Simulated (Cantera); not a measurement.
Mixture: 2.21 % C2H4, 11.4 % O2, 86.3 % N2, at 9.87 atm, adiabatic and at constant volume. Ignition delay is the time to a rise of 400 K.

Model: GRI-Mech 3.0 (53 species, 325 reactions), integrated in Cantera. GRI-Mech 3.0 was tuned for natural gas; its chemistry of ethylene as a main component is partial and can be far from experiment. Where the delays flatten at high temperature, the 400 K rule measures the pace of heat release, not the induction time.

Problem. Predict: delay at 1250 K; delay at 1350 K; delay at 1450 K; delay at 1550 K; delay at 1650 K; apparent activation energy between 1550 and 1650 K.

Solution. 
```json
{
 "delay at 1250 K": "0.407 ms",
 "delay at 1350 K": "47.1 µs",
 "delay at 1450 K": "13.6 µs",
 "delay at 1550 K": "7.06 µs",
 "delay at 1650 K": "4.47 µs",
 "apparent activation energy between 1550 and 1650 K": "97 kJ/mol"
}
```
